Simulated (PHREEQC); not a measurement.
0.25 g of hydrous ferric oxide (600 m²/g; 0.2 weak and 0.005 strong sites per Fe, Dzombak-Morel constants, diffuse double layer) in 1 kg of water with 0.01 mol/kgw of an inert sodium salt and 4.4e-05 mol/kgw PbCl2 and 1.8e-06 mol/kgw CuCl2, at 25 °C; the pH is set by adding NaOH or the inert anion's acid. O2 is buffered at 0.21 atm. No CO2 enters from the air. No solid was allowed to form.

The series has 17 steps of pH, from 4 to 12.

Equilibrium calculation in PHREEQC: ion-association model, wateq4f.dat.

Q: Near which pH is half of the Pb sorbed, and on which side is more sorbed?

A: Near pH 5.2, with more sorbed at higher pH.

Q: Near which pH is half of the Cu sorbed, and on which side is more sorbed?

A: Near pH 5.3, with more sorbed at higher pH.

Along this series the solution becomes supersaturated in solids that the run did not let form, among them Pb(OH)2. Complexes and solids missing from the database can't appear. The database's constant for dissolved Cu(OH)2 is higher than later reviews accept.
